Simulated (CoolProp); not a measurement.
The fluid at 306.33 K and 0.005 MPa is compressed adiabatically to 0.0167 MPa with isentropic efficiency 0.7. The same conditions are run with several fluids, on thermodynamics alone (safety and materials aside).

Model: reference Helmholtz-energy equation of state of each fluid (methanol: de Reuck 1993; R245fa: Akasaka 2015; cis-2-butene: Lemmon 2005; CHF3 (R23): Penoncello 2003; R113: Marx 1992), in CoolProp.

```
fluid         work (kJ/kg)  final temperature (K)  final density (kg/m³)
------------  ------------  ---------------------  ---------------------
methanol               152                  407.2                  0.158
R245fa                34.1                  344.0                  0.785
cis-2-butene          82.8                  359.2                  0.315
CHF3 (R23)            68.9                  392.2                  0.359
R113                  24.3                  342.5                   1.10
```
